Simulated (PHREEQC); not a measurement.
Part of a PHREEQC output (Pitzer model, pitzer.dat) (species under 1e-09 mol/kgw left out):

```
Initial solution 1.

-----------------------------Solution composition------------------------------

	Elements           Molality       Moles

	C(4)              2.800e-03   2.800e-03
	Cl                2.000e-03   2.000e-03
	Na                7.600e-03   7.600e-03

----------------------------Description of solution----------------------------

                                       pH  =  10.331      Charge balance
                                       pe  =   4.000
    Specific Conductance (µS/cm,  45°C)  = 1405
                        Density (g/cm³)  =   0.99059
                               Volume (L)  =   1.00994
                        Activity of water  =   1.000
                 Ionic strength (mol/kgw)  =   9.440e-03
                       Mass of water (kg)  =   1.000e+00
                 Total alkalinity (eq/kg)  =   5.600e-03
                       Total CO2 (mol/kg)  =   2.800e-03
                       Temperature (°C)  =  45.00
                  Electrical balance (eq)  =  -2.491e-11
 Percent error, 100*(Cat-|An|)/(Cat+|An|)  =  -0.00
                               Iterations  =  12
                         Gamma iterations  =   3
                      Osmotic coefficient  =   0.95543
                         Density of water  =   0.99021
                                  Total H  = 1.110144e+02
                                  Total O  = 5.551558e+01

----------------------------Distribution of species----------------------------

                                                    MacInnes  MacInnes
                                MacInnes       Log       Log       Log    mole V
   Species          Molality    Activity  Molality  Activity     Gamma  cm³/mol

   OH-             9.597e-04   8.640e-04    -3.018    -3.063    -0.046     -3.69
   H2O             5.551e+01   9.998e-01     1.744    -0.000     0.000     18.19
C(4)          2.800e-03
   CO3-2           1.840e-03   1.207e-03    -2.735    -2.918    -0.183     -2.53
   HCO3-           9.595e-04   9.056e-04    -3.018    -3.043    -0.025     25.76
   CO2             8.029e-08   8.039e-08    -7.095    -7.095     0.001     35.41
Cl            2.000e-03
   Cl-             2.000e-03   1.801e-03    -2.699    -2.745    -0.046     18.35
Na            7.600e-03
   Na+             7.600e-03   6.863e-03    -2.119    -2.163    -0.044     -0.58

------------------------------Saturation indices-------------------------------

  Phase               SI** log IAP   log K(318 K,   1 atm)

  CO2(g)           -5.43     -7.09   -1.67  CO2
  H2O(g)           -1.03     -0.00    1.03  H2O
  Halite           -6.52     -4.91    1.61  NaCl
  Nahcolite        -4.67    -15.41  -10.74  NaHCO3
  Natron           -6.42     -7.25   -0.82  Na2CO3:10H2O
  Trona           -11.27    -22.66  -11.38  Na3H(CO3)2:2H2O

**For a gas, SI = log10(fugacity). Fugacity = pressure * phi / 1 atm.
  For ideal gases, phi = 1.
```

### Question
What share of the C does its main species hold, and what mean charge does dissolved C carry?

### Answer
CO3-2 holds 66 % of the C; over all its species the charge per C is -1.66.

Precipitation was switched off in this run. Complexes and solids missing from the database can't appear. Away from 25 °C the constants follow the database's enthalpies or fits; those with neither stay at their 25 °C values. Rows of some solids may be left out of the saturation table. The pe isn't typed and stays at its default of 4, so the indices of metals, sulfur and redox gases mean little. Solids whose constants lack an enthalpy keep their 25 °C log K in the table.
